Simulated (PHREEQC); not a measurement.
NaOH is added in steps, without added water, to 1 kg of water holding 3.4 mmol/kgw KHCO3, 7.7 mmol/kgw Na2HPO4 and 150 mmol/kgw KCl, at 43 °C. O2 is buffered at 0.21 atm. No CO2 enters from the air. Only these solids could form: Halite, Sylvite.

Base run: PHREEQC, ion-association model, phreeqc.dat. Each further column changes one thing. The table gives pH.

```
NaOH added (mol)   base  temperature from 43 to 55 °C  temperature from 43 to 75 °C  no solid may form
----------------  -----  ----------------------------  ----------------------------  -----------------
0                  8.42                          8.34                          8.22               8.42
0.0003875          8.86                          8.75                          8.57               8.86
0.000775           9.16                          9.03                          8.82               9.16
0.0009687          9.27                          9.14                          8.92               9.27
0.001356           9.45                          9.31                          9.08               9.45
0.001744           9.61                          9.46                          9.21               9.61
0.002131           9.75                          9.59                          9.33               9.75
0.002325           9.81                          9.65                          9.38               9.81
0.002713           9.93                          9.75                          9.47               9.93
0.0031            10.04                          9.85                          9.56              10.04
```

Constants without temperature data keep their 25 °C values here.
